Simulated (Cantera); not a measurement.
Cantera run:

```python
import numpy as np
import cantera as ct

gas_names = """
    C CF CF2 CF3 CF4 CH CHF3 CH2 CH2F2 CH3 CH3F CH4 C2 C2F2 C2F4 C2H C2HF C2H2,acetylene C2H2,vinylidene
    C2H3,vinyl C2H4 C2H5 C2H6 C3 C3H3,propargyl C3H4,allene C3H4,propyne C3H4,cyclo- C3H5,allyl
    C3H6,propylene C3H6,cyclo- C3H7,n-propyl C3H7,i-propyl C3H8 C4 C4H2 C4H4,1,3-cyclo- C4H6,butadiene
    C4H6,2-butyne C4H6,cyclo- C4H8,1-butene C4H8,cis2-buten C4H8,tr2-butene C4H8,isobutene C4H8,cyclo-
    C4H9,n-butyl C4H9,i-butyl C4H9,s-butyl C4H9,t-butyl C4H10,isobutane C4H10,n-butane C5 C5H6,1,3cyclo-
    C5H8,cyclo- C5H10,1-pentene C5H10,cyclo- C5H11,pentyl C5H11,t-pentyl C5H12,n-pentane C5H12,i-pentane
    CH3C(CH3)2CH3 C6H2 C6H5,phenyl C6H6 C6H10,cyclo- C6H12,1-hexene C6H12,cyclo- C6H13,n-hexyl
    C7H7,benzyl C7H8 C7H14,1-heptene C7H15,n-heptyl C7H16,n-heptane C8H8,styrene C8H10,ethylbenz
    C8H16,1-octene C8H17,n-octyl C8H18,isooctane C8H18,n-octane C9H19,n-nonyl C10H8,naphthale
    C10H21,n-decyl C12H9,o-bipheny C12H10,bipheny F F2 H HF H2 H2F2 H3F3 H4F4 H5F5 H6F6 H7F7
""".split()
cond_names = """
    C(gr) C6H6(L) C7H8(L) C8H18(L),n-octa
""".split()


def load(file, names, dense=False):
    # The tables refer to 1 bar. Condensed volumes are neglected.
    table = {s.name: s for s in ct.Species.list_from_file(file)}
    out = []
    for n in names:
        d = dict(table[n].input_data)
        d["thermo"] = dict(d["thermo"], **{"reference-pressure": 1e5})
        if dense:
            d["equation-of-state"] = {"model": "constant-volume", "density": "1e6 g/cm^3"}
        out.append(ct.Species.from_dict(d))
    return out


gas = ct.Solution(thermo="ideal-gas", species=load("nasa_gas.yaml", gas_names))
cond = {s.name: ct.Solution(thermo="fixed-stoichiometry", species=[s], name=s.name)
        for s in load("nasa_condensed.yaml", cond_names, dense=True)}
atoms = {
    'CH3F': {'C': 1, 'H': 3, 'F': 1},
    'CH4': {'C': 1, 'H': 4},
}
top_T = {'C(gr)': 4500}  # K; cautious upper limits of use, not melting points


def equilibrate(T, P, feed):
    n = {}
    for name, mol in feed.items():
        for a, k in atoms[name].items():
            n[a] = n.get(a, 0.0) + k * mol
    gas.TPX = T, P, n
    mass = sum(n.values()) * gas.mean_molecular_weight
    gas.equilibrate("TP")
    valid = [c for c in cond.values() if c.min_temp <= T <= top_T.get(c.name, c.max_temp)]
    mix = ct.Mixture([(gas, mass / gas.mean_molecular_weight)] + [(c, 0.0) for c in valid])
    mix.T, mix.P = T, P
    mix.equilibrate("TP", solver="vcs", rtol=1e-11, max_steps=5000)
    return mix


results = []
feed = {'CH3F': 1, 'CH4': 0.59}  # mol
T = 2023.15  # K
P = 74  # Pa
mix = equilibrate(T, P, feed)
results.append((T, P, feed, dict(zip(mix.species_names, mix.species_moles))))
x = sorted(zip(gas.X, gas.species_names), reverse=True)
print(f"T = {T:g} K  P = {P:g} Pa  gas = {mix.phase_moles(0):.4g} mol")
print("   x: " + "  ".join(f"{s} {v:.3e}" for v, s in x if v > 0.0001))
print("   condensed (mol): " + ("  ".join(f"{mix.phase(i).name} {mix.phase_moles(i):.4g}"
      for i in range(1, mix.n_phases) if mix.phase_moles(i) > 1e-12) or "none"))
```

Output:

```
T = 2023.15 K  P = 74 Pa  gas = 3.271 mol
   x: H2 6.379e-01  HF 3.057e-01  H 5.582e-02  C2H2,acetylene 5.704e-04
   condensed (mol): C(gr) 1.586
```

Method: chemical equilibrium by Gibbs-energy minimisation in Cantera with the NASA 1993 tables (ideal gas, pure condensed phases).
